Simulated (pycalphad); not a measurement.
## Phase fractions of Al-27.48Si-1.27C (at.%)

Computed with pycalphad from the COST 507 light-alloy database (1999), at 1 atm. The data set is of 1999 and partly superseded. Phase fractions are per mole of atoms.

| T (K) | LIQUID | AL4SIC4 | CSI | DIAMOND_A4 | FCC_A1 | AL8SIC7 |
|---|---|---|---|---|---|---|
| 1850 | 0.979 | 0.021 | - | - | - | - |
| 1770 | 0.976 | 0.015 | 0.009 | - | - | - |
| 1690 | 0.976 | - | 0.024 | - | - | - |
| 1610 | 0.975 | - | 0.025 | - | - | - |
| 1530 | 0.975 | - | 0.025 | - | - | - |
| 1450 | 0.975 | - | 0.025 | - | - | - |
| 1370 | 0.975 | - | 0.025 | - | - | - |
| 1290 | 0.975 | - | 0.025 | - | - | - |
| 1210 | 0.975 | - | 0.025 | - | - | - |
| 1130 | 0.975 | - | 0.025 | - | - | - |
| 1050 | 0.960 | - | 0.025 | 0.015 | - | - |
| 970 | 0.890 | - | 0.025 | 0.085 | - | - |
| 890 | 0.834 | - | 0.025 | 0.141 | - | - |
| 810 | - | 0.029 | - | 0.264 | 0.707 | - |
| 730 | - | 0.029 | - | 0.268 | 0.703 | - |
| 650 | - | - | - | 0.272 | 0.699 | 0.029 |
| 570 | - | - | - | 0.273 | 0.698 | 0.029 |

Database names, with the compositions (at.%) that they take in these runs: AL4SIC4: Al 44 C 44 Si 11; CSI: Si 50 C 50; AL8SIC7: Al 50 C 44 Si 6. FCC_A1 is fcc; DIAMOND_A4 is diamond (Si).
